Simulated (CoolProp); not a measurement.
A single-stage vapour-compression cycle with the fluid: evaporating at 241.15 K (dew point), condensing at 282.15 K (bubble point), superheat 2 K, subcooling 5 K, compressor efficiency 0.7, no pressure losses. The same conditions are run with several fluids, on thermodynamics alone (safety and materials aside).

Values from CoolProp's reference Helmholtz-energy equation of state of each fluid (isobutane: Bücker 2006; R21: Platzer 1990; chlorine: Thol 2021; CHF3 (R23): Penoncello 2003; R507A: Lemmon 2003; C2F6 (R116): Lemmon 2006). The equations of Platzer and Polt are older, rougher fits. Blends and air are pseudo-pure fits.

```csv
fluid,cooling COP,pressure ratio,discharge temperature (K),refrigerating effect (kJ/kg),volumetric capacity (kJ/m³)
isobutane,3.65,5.03,300.8,305,381
R21,3.70,6.74,347.9,225,175
chlorine,3.54,4.44,393.4,252,1000
CHF3 (R23),3.02,3.36,321.3,135,5310
R507A,3.47,4.19,302.2,141,1450
C2F6 (R116),2.61,3.26,290.3,50.3,2960
```
